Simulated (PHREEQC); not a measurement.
Dissolve 8.5 mmol/kgw HBr, 40 mmol/kgw CuSO4 and 3.1 mmol/kgw CuCl2 at 5 °C. Closed to the air; pH follows from the charge balance.

Model: ion-association model, phreeqc.dat, run in PHREEQC.

Each row changes one thing in this solution. This is a speciation only: nothing precipitates in the calculation.

```csv
case,pH,ionic strength (mol/kgw),SO4-2 (mol/kgw),CuSO4 (mol/kgw),HSO4- (mol/kgw),CuOH+ (mol/kgw)
as made,2.35,0.110,0.0217,0.0153,0.00303,3.19e-8
CuCl2 left out,2.35,0.103,0.0221,0.0148,0.00311,___
CuCl2 from 0.0031 to 0.00155 mol/kgw,2.35,0.107,0.0219,0.0150,0.00307,3.08e-8
temperature from 5 to 10 °C,2.36,0.109,0.0214,0.0155,0.00318,3.25e-8
HBr from 0.0085 to 0.00765 mol/kgw,2.39,0.110,0.0218,0.0154,0.00275,3.55e-8
HBr from 0.0085 to 0.00085 mol/kgw,3.36,0.104,0.0233,0.0164,0.000321,3.20e-7
0.0066 mol/kgw SrBr2 added,2.34,0.128,0.0211,___,0.00289,3.18e-8
CuSO4 from 0.04 to 0.036 mol/kgw,2.33,0.102,___,0.0134,0.00289,2.90e-8
```

**Question.** Fill in the missing entries.

**Answer.** 
- CuCl2 left out, CuOH+ (mol/kgw): 2.97e-8
- 0.0066 mol/kgw SrBr2 added, CuSO4 (mol/kgw): 0.0141
- CuSO4 from 0.04 to 0.036 mol/kgw, SO4-2 (mol/kgw): 0.0197

Complexes and solids missing from the database can't appear. Some of these states are supersaturated (in Celestite, for instance). Constants without temperature data keep their 25 °C values here.
